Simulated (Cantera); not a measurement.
A perfectly stirred reactor is fed with 14.1 % CH3OH, 17.6 % O2, 66.3 % N2, 1.97 % H2O, equivalence ratio 1.2, at 5.53 atm; it is adiabatic with a 625 K inlet, and is followed from long to short residence time, starting on the burning branch (τ in s: 0.37, 0.11, 0.035, 0.011, 0.0034, 0.001, 0.00032, 9.9e-05, 3e-05, 9.4e-06).

Cantera simulation using GRI-Mech 3.0 (53 species, 325 reactions); the numbers are that mechanism's predictions, not measurements. GRI-Mech 3.0 was tuned for natural gas; its chemistry of methanol as a main component is partial and can be far from experiment.

Task: Predict: blow-out, bracketed by the residence times tried; x(CH3OH) at τ = 0.370 s; x(O2) at τ = 0.370 s; x(H2O) at τ = 0.370 s; x(CH2O) at τ = 0.370 s; x(H2O2) at τ = 0.370 s; x(CH3OH) at τ = 1.00 ms; x(O2) at τ = 1.00 ms; x(H2O) at τ = 1.00 ms; x(CH2O) at τ = 1.00 ms; x(H2O2) at τ = 1.00 ms.

Result: 
```
Quantity                                                                           Value
------------------------------------------------  --------------------------------------
blow-out, bracketed by the residence times tried  burning at 9.40 µs, the shortest tried
x(CH3OH) at τ = 0.370 s                                                          7.83e-8
x(O2) at τ = 0.370 s                                                            0.000184
x(H2O) at τ = 0.370 s                                                              0.249
x(CH2O) at τ = 0.370 s                                                           9.41e-8
x(H2O2) at τ = 0.370 s                                                           4.03e-8
x(CH3OH) at τ = 1.00 ms                                                          1.10e-5
x(O2) at τ = 1.00 ms                                                             0.00209
x(H2O) at τ = 1.00 ms                                                              0.244
x(CH2O) at τ = 1.00 ms                                                           1.13e-5
x(H2O2) at τ = 1.00 ms                                                           2.78e-7
```
